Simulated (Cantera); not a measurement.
**Stirred combustor or abatement burner**

A perfectly stirred reactor is fed with CH4 : O2 : N2 : H2 = 1 : 3.03 : 11.4 : 0.026 (molar parts), at 368 Torr; it is adiabatic with a 475 K inlet, and is followed from long to short residence time, starting on the burning branch (τ in s: 0.12, 0.045, 0.017, 0.0067, 0.0026, 0.001, 0.00039, 0.00015, 5.9e-05, 2.3e-05, 8.9e-06, 3.5e-06).

Computed with Cantera and GRI-Mech 3.0 (53 species, 325 reactions).

```
τ (s)    T (K)     x CH4    x O2    x HCO   x H2O2      x CO   x CH2O
-------  -----  --------  ------  -------  -------  --------  -------
0.12      1898   8.02e-6  0.0656  2.88e-8  5.40e-8  0.000905  1.04e-6
0.045     1885   1.51e-5  0.0657  7.99e-8  7.51e-8   0.00161  2.04e-6
0.017     1863   2.83e-5  0.0661  2.18e-7  1.08e-7   0.00281  3.90e-6
0.0067    1831   5.28e-5  0.0668  5.63e-7  1.54e-7   0.00461  7.19e-6
0.0026    1782  0.000105  0.0680  1.44e-6  2.26e-7   0.00730  1.36e-5
0.0010    1716  0.000234  0.0703  3.61e-6  3.43e-7    0.0113  2.75e-5
0.00039   1631  0.000625  0.0751  8.98e-6  5.35e-7    0.0180  6.39e-5
0.00015    475    0.0647   0.196   <1e-12   <1e-12    <1e-12   <1e-12
5.9e-5     475    0.0647   0.196   <1e-12   <1e-12    <1e-12   <1e-12
2.3e-5     475    0.0647   0.196   <1e-12   <1e-12    <1e-12   <1e-12
8.9e-6     475    0.0647   0.196   <1e-12   <1e-12    <1e-12   <1e-12
3.5e-6     475    0.0647   0.196   <1e-12   <1e-12    <1e-12   <1e-12
```
x: mole fraction; the columns are a selection and need not sum to one.
